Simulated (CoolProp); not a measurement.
Acetone at 298.15 K and 0.00937 MPa is compressed adiabatically to 0.0613 MPa with isentropic efficiency 0.7. Each further row changes one setting.

Model: reference Helmholtz-energy equation of state, Lemmon 2006, in CoolProp. It is a short technical equation, of lower accuracy than the large ones.

```
case             work (kJ/kg)  final temperature (K)  final density (kg/m³)
---------------  ------------  ---------------------  ---------------------
as stated                 125                  387.8                   1.12
efficiency 1             87.8                  363.6                   1.20
efficiency 0.65           135                  393.9                   1.10
```
